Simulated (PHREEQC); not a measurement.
Part of a PHREEQC output (ion-association model, phreeqc.dat) (species under 1e-09 mol/kgw left out):

```
Initial solution 1.

-----------------------------Solution composition------------------------------

	Elements           Molality       Moles

	C(4)              6.100e-04   6.100e-04
	K                 1.220e-03   1.220e-03
	Na                3.740e-02   3.740e-02
	Si                8.200e-03   8.200e-03

----------------------------Description of solution----------------------------

                                       pH  =  10.911      Charge balance
                                       pe  =   4.000
    Specific Conductance (µS/cm,  82°C)  = 16949
                        Density (g/cm³)  =   0.97258
                               Volume (L)  =   1.03047
                        Activity of water  =   0.999
                 Ionic strength (mol/kgw)  =   3.927e-02
                       Mass of water (kg)  =   1.000e+00
                 Total alkalinity (eq/kg)  =   3.862e-02
                       Total CO2 (mol/kg)  =   6.100e-04
                       Temperature (°C)  =  82.00
                  Electrical balance (eq)  =  -3.816e-17
 Percent error, 100*(Cat-|An|)/(Cat+|An|)  =  -0.00
                               Iterations  =  10
                                  Total H  = 1.110645e+02
                                  Total O  = 5.556919e+01

----------------------------Distribution of species----------------------------

                                               Log       Log       Log    mole V
   Species          Molality    Activity  Molality  Activity     Gamma  cm³/mol

   OH-             2.835e-02   2.293e-02    -1.548    -1.640    -0.092     -4.44
   H2O             5.551e+01   9.987e-01     1.744    -0.001     0.000     18.56
C(4)          6.100e-04
   NaCO3-          4.673e-04   3.814e-04    -3.330    -3.419    -0.088     -0.66
   CO3-2           1.306e-04   6.052e-05    -3.884    -4.218    -0.334     -8.58
   HCO3-           1.204e-05   9.931e-06    -4.920    -5.003    -0.083     25.78
   NaHCO3          1.279e-07   1.290e-07    -6.893    -6.889     0.004      1.80
K             1.220e-03
   K+              1.220e-03   9.882e-04    -2.914    -3.005    -0.092     10.16
Na            3.740e-02
   Na+             3.693e-02   3.029e-02    -1.433    -1.519    -0.086      0.35
   NaCO3-          4.673e-04   3.814e-04    -3.330    -3.419    -0.088     -0.66
   NaHCO3          1.279e-07   1.290e-07    -6.893    -6.889     0.004      1.80
Si            8.200e-03
   H3SiO4-         7.102e-03   5.777e-03    -2.149    -2.238    -0.090     27.54
   H2SiO4-2        9.820e-04   4.552e-04    -3.008    -3.342    -0.334     (0)
   H4SiO4          1.160e-04   1.170e-04    -3.936    -3.932     0.004     49.31

------------------------------Saturation indices-------------------------------

  Phase               SI** log IAP   log K(355 K,   1 atm)

  Chalcedony       -0.93     -3.93   -3.00  SiO2
  CO2(g)           -7.66     -9.57   -1.91  CO2
  H2(g)           -30.05    -33.18   -3.13  H2
  H2O(g)           -0.30     -0.00    0.30  H2O
  O2(g)            -7.47    -10.58   -3.11  O2
  Quartz           -0.65     -3.93   -3.28  SiO2
  SiO2(a)          -1.61     -3.93   -2.32  SiO2

**For a gas, SI = log10(fugacity). Fugacity = pressure * phi / 1 atm.
  For ideal gases, phi = 1.
```

What share of the C does its main species hold, and what mean charge does dissolved C carry?

NaCO3- holds 77 % of the C; over all its species the charge per C is -1.21.

Precipitation was switched off in this run. Species that the database lacks are ignored. Constants without temperature data keep their 25 °C values here. Rows of some solids may be left out of the saturation table. The pe isn't typed and stays at its default of 4, so the indices of metals, sulfur and redox gases mean little. The printed conductance leaves out ions that have no diffusion coefficient in the database. Solids whose constants lack an enthalpy keep their 25 °C log K in the table.
